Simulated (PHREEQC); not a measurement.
Consider water at 25 °C with 0.074 mmol/kgw NaHSO4, 0.0096 mmol/kgw NaF, 0.0045 mmol/kgw Pb(BF4)2 and 0.75 mmol/kgw NaAsO2. Closed to the air; pH follows from the charge balance.

The numbers come from PHREEQC with the ion-association model, wateq4f.dat.

Precipitation was switched off in this run.

Order these Pb species by the share of Pb that they hold, largest first: Pb(OH)2, Pb+2, Pb3(OH)4+2, Pb(OH)3-, PbOH+.

Pb(OH)2 (62 %), PbOH+ (34 %), Pb(OH)3- (3.5 %), Pb+2 (0.40 %), Pb3(OH)4+2 (0.21 %)

The pH is 9.68 and the ionic strength 0.000909 mol/kgw. Examples of supersaturated solids here: Pb(OH)2. Others may be too. Real BF4- forms and hydrolyses slowly; the run takes it at equilibrium.
